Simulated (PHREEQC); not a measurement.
A PHREEQC input (ion-association model, phreeqc.dat):

```
SOLUTION 1
  temp 25
  units mg/kgw
  pH 6.66
  pe 11.6
  Na 0.52
  K 1.78
  Ca 1.63
  Mg 0.0786
  Cl 1.21
  S(6) 4.37 as SO4
  Alkalinity 2.11 as HCO3
  Zn 0.118
  Li 0.0117
  Sr 0.00158
  Pb 0.0421
END
USE solution 1
EQUILIBRIUM_PHASES 1
  Gypsum 0 0
  Celestite 0 0
  CO2(g) 2.5 10
END
```

The run finishes without an error or a warning.

Its last state differs from that of the intended input:

| quantity | as run | intended |
|---|---|---|
| pH | 3.00 | 5.87 |
| ionic strength (mol/kgw) | 0.00128 | 0.000252 |
| CO2 (mol/kgw) | 2.41 | 0.000108 |
| HCO3- (mol/kgw) | 0.00107 | 3.59e-5 |
| CaSO4 (mol/kgw) | 2.15e-7 | 2.80e-7 |
| Pb+2 (mol/kgw) | 1.17e-7 | 1.88e-7 |
| SI of Cerussite (PbCO3) | -4.19 | -2.54 |
| SI of Pb(OH)2 (Pb(OH)2) | -9.19 | -3.17 |

**Question.** One thing in the input isn't as intended. What explains the difference?

**Answer.** Several could match; the one computed here: The fault: the CO2 pressure typed with the wrong sign of its logarithm. The line should read `CO2(g) -2.5` where the input has `CO2(g) 2.5`.
